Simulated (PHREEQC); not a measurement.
PHREEQC input (ion-association model, wateq4f.dat):

```
SOLUTION 1
  temp 25
  units mol/kgw
  pH 7 charge
  Cl 0.2529
  N(-3) 0.00307
  Na 0.25
END
```

Output (species under 1e-10 mol/kgw left out):

```
Initial solution 1.

-----------------------------Solution composition------------------------------

	Elements           Molality       Moles

	Cl                2.529e-01   2.529e-01
	N(-3)             3.070e-03   3.070e-03
	Na                2.500e-01   2.500e-01

----------------------------Description of solution----------------------------

                                       pH  =   8.139      Charge balance
                                       pe  =   4.000
                        Activity of water  =   0.991
                 Ionic strength (mol/kgw)  =   2.529e-01
                       Mass of water (kg)  =   1.000e+00
                 Total alkalinity (eq/kg)  =   1.700e-04
                       Temperature (°C)  =  25.00
                  Electrical balance (eq)  =  -2.474e-13
 Percent error, 100*(Cat-|An|)/(Cat+|An|)  =  -0.00
                               Iterations  =   8
                                  Total H  = 1.110245e+02
                                  Total O  = 5.550622e+01

----------------------------Distribution of species----------------------------

                                               Log       Log       Log    mole V
   Species          Molality    Activity  Molality  Activity     Gamma  cm³/mol

   OH-             1.987e-06   1.366e-06    -5.702    -5.864    -0.163     (0)
   H+              9.210e-09   7.263e-09    -8.036    -8.139    -0.103      0.00
   H2O             5.551e+01   9.914e-01     1.744    -0.004     0.000     18.07
Cl            2.529e-01
   Cl-             2.529e-01   1.755e-01    -0.597    -0.756    -0.159     (0)
N(-3)         3.070e-03
   NH4+            2.902e-03   2.142e-03    -2.537    -2.669    -0.132     (0)
   NH3             1.680e-04   1.680e-04    -3.775    -3.775     0.000     (0)
Na            2.500e-01
   Na+             2.500e-01   1.830e-01    -0.602    -0.738    -0.135     (0)

------------------------------Saturation indices-------------------------------

  Phase               SI** log IAP   log K(298 K,   1 atm)

  H2(g)           -24.28    -27.43   -3.15  H2
  H2O(g)           -1.51     -0.00    1.51  H2O
  Halite           -3.08     -1.49    1.58  NaCl
  NH3(g)           -5.54     -3.77    1.77  NH3
  O2(g)           -34.64    -37.53   -2.89  O2

**For a gas, SI = log10(fugacity). Fugacity = pressure * phi / 1 atm.
  For ideal gases, phi = 1.
```

Precipitation was switched off in this run. Complexes and solids missing from the database can't appear. Rows of some solids may be left out of the saturation table. The pe isn't typed and stays at its default of 4, so the indices of metals, sulfur and redox gases mean little.
